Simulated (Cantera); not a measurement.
An adiabatic, constant-pressure homogeneous reactor starts with C2H4 : O2 : N2 = 1 : 1.58 : 5.94 (molar parts), equivalence ratio 1.9, at 1298 K and 1.01 bar.

Detailed kinetics in Cantera: GRI-Mech 3.0 (53 species, 325 reactions). GRI-Mech 3.0 was tuned for natural gas; its chemistry of ethylene as a main component is partial and can be far from experiment.

Q: Predict: time of steepest temperature rise; temperature at 3.00 s; equilibrium temperature; x(O2) at 3.00 s; x(OH) at 3.00 s; x(H2) at 3.00 s; x(H2O) at 3.00 s.

A: 
```json
{
  "time_of_steepest_temperature_rise": "0.112 ms",
  "temperature at 3.00 s": "2662 K",
  "equilibrium_temperature": "2662 K",
  "x(O2) at 3.00 s": "0.000116 (gas-phase equilibrium 0.000116)",
  "x(OH) at 3.00 s": "0.00334 (gas-phase equilibrium 0.00334)",
  "x(H2) at 3.00 s": "0.102 (gas-phase equilibrium 0.102)",
  "x(H2O) at 3.00 s": "0.0880 (gas-phase equilibrium 0.0880)"
}
```
